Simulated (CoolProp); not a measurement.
R1234ze(Z) at 298.15 K and 0.106 MPa is compressed adiabatically to 0.267 MPa with isentropic efficiency 0.85. Each further row changes one setting.

Model: reference Helmholtz-energy equation of state, Akasaka 2019, in CoolProp.

```
case             work (kJ/kg)  final temperature (K)  final density (kg/m³)
---------------  ------------  ---------------------  ---------------------
as stated                   ?                  329.2                   12.0
efficiency 1             19.8                  325.5                   12.2
efficiency 0.65          30.4                      ?                      ?
```

**Question.** What belongs in the gaps?

**Answer.** 
- as stated, work (kJ/kg): 23.2
- efficiency 0.65, final temperature (K): 336.7
- efficiency 0.65, final density (kg/m³): 11.7
